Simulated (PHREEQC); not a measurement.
NaOH is added in steps, without added water, to 1 kg of water holding 48 mmol/kgw HF, 4.9 mmol/kgw NH4HF2 and 0.014 mmol/kgw H4SiO4, at 20 °C. Oxygen alone is held at its pressure in air (log pO2 = -0.68). No CO2 enters from the air. The run lets Chalcedony precipitate or redissolve, and no other solid.

Base run: PHREEQC, ion-association model, wateq4f.dat. Each further column changes one thing. The table gives pH.

| NaOH added (mol) | base | 0.011 mol/kgw KOH added | HF left out | temperature from 20 to 15 °C | no solid may form |
|---|---|---|---|---|---|
| 0 | 2.41 | ? | 3.23 | 2.40 | 2.41 |
| 0.01087 | 2.77 | 3.08 | 11.18 | 2.75 | 2.77 |
| 0.01631 | 2.93 | 3.24 | 11.93 | 2.90 | 2.93 |
| 0.02719 | 3.23 | 3.59 | ? | 3.20 | 3.23 |
| 0.03263 | 3.40 | 3.84 | 12.45 | 3.37 | 3.40 |
| 0.0435 | 3.84 | 9.17 | 12.61 | 3.80 | 3.84 |
| 0.05437 | 9.12 | 11.95 | ? | 9.28 | 9.12 |
| 0.05981 | 11.39 | 12.18 | 12.77 | 11.56 | 11.39 |
| 0.07069 | 12.18 | 12.44 | ? | 12.36 | 12.18 |
| 0.07612 | 12.33 | ? | 12.88 | 12.51 | 12.33 |
| 0.087 | 12.52 | ? | 12.95 | 12.70 | 12.52 |

### Question
Complete the blanks.

### Answer

- 0, 0.011 mol/kgw KOH added: 2.78
- 0.02719, HF left out: 12.34
- 0.05437, HF left out: 12.72
- 0.07069, HF left out: 12.85
- 0.07612, 0.011 mol/kgw KOH added: 12.53
- 0.087, 0.011 mol/kgw KOH added: 12.66

wateq4f.dat counts part of the HF as a dimer, H2F2, which phreeqc.dat doesn't know; its constant is uncertain. SiF6-2 is the database's only silicon fluoride.
